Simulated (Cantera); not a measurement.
A closed system holds: 1 mol C2F6, 0.19 mol HCl, 0.46 mol H2, held at 2273.15 K and 0.480 bar.

These are equilibrium values from Cantera (NASA tables, ideal gas, pure condensed phases), not measurements of a reactor. The feed counts by its element totals alone. The tables' values for C2F4 are old estimates; treat these amounts as uncertain. Gases not in the tables: C2F6 and larger saturated fluorocarbons. Kinetics and transport are ignored.

```json
[
 {"species": "HF", "before": "0.416", "after": "0.445"},
 {"species": "CF4", "before": "0.413", "after": "0.296"},
 {"species": "Cl", "before": "0.0662", "after": "0.159"},
 {"species": "CF2", "before": "0.0750", "after": "0.0635"},
 {"species": "F", "before": "0.0155", "after": "0.0143"},
 {"species": "C2Cl2", "before": "1.85e-6", "after": "1.07e-5"},
 {"species": "Cl2", "before": "0.000613", "after": "0.00355"},
 {"species": "CCl2F2", "before": "2.62e-6", "after": "1.28e-5"},
 {"species": "HCl", "before": "0.00268", "after": "0.00751"},
 {"species": "ClF", "before": "0.000248", "after": "0.000549"},
 {"species": "CClF3", "before": "0.00132", "after": "0.00247"},
 {"species": "C(graphite), mol", "before": "0.679", "after": "0.769"}
]
```
Gas species are given as mole fractions.

**Question.** Which change was made?
A) temperature from 2273.15 K to 2800 K
B) pressure from 0.480 bar to 1.10 mbar
C) pressure from 0.480 bar to 65.0 Pa
D) HCl from 0.19 to 0.59 mol

**Answer.** D, HCl from 0.19 to 0.59 mol
